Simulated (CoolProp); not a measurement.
The fluid at 298.15 K and 0.2 MPa flows at 0.48 m/s in a round tube of 10 mm bore and 1.5 µm roughness, fully developed (64/Re and Nu = 3.66 if laminar; Colebrook and Gnielinski if turbulent). The same conditions are run with several fluids, on thermodynamics alone (safety and materials aside).

Model: reference Helmholtz-energy equation of state of each fluid (propylene: Lemmon 2013; R124: de Vries 1995; CHF3 (R23): Penoncello 2003), in CoolProp.

```json
[
 {"fluid": "propylene", "Reynolds number": "(withheld)", "Darcy friction factor": "0.0326", "pressure drop (Pa/m)": "1.31", "heat-transfer coefficient (W/(m² K))": "(withheld)", "mass flow (kg/h)": "(withheld)"},
 {"fluid": "R124", "Reynolds number": "(withheld)", "Darcy friction factor": "0.0392", "pressure drop (Pa/m)": "(withheld)", "heat-transfer coefficient (W/(m² K))": "(withheld)", "mass flow (kg/h)": "1.58"},
 {"fluid": "CHF3 (R23)", "Reynolds number": "1850", "Darcy friction factor": "0.0347", "pressure drop (Pa/m)": "2.29", "heat-transfer coefficient (W/(m² K))": "(withheld)", "mass flow (kg/h)": "0.779"}
]
```

Task: What belongs in the gaps?

Result: 
- propylene, Reynolds number: 1960
- propylene, heat-transfer coefficient (W/(m² K)): 6.29
- propylene, mass flow (kg/h): 0.474
- R124, Reynolds number: 4320
- R124, pressure drop (Pa/m): 5.25
- R124, heat-transfer coefficient (W/(m² K)): 18.9
- CHF3 (R23), heat-transfer coefficient (W/(m² K)): 5.04

Transport values come from each fluid's own correlations; those of propylene, R124 are estimates that may be off by 10 % or more.
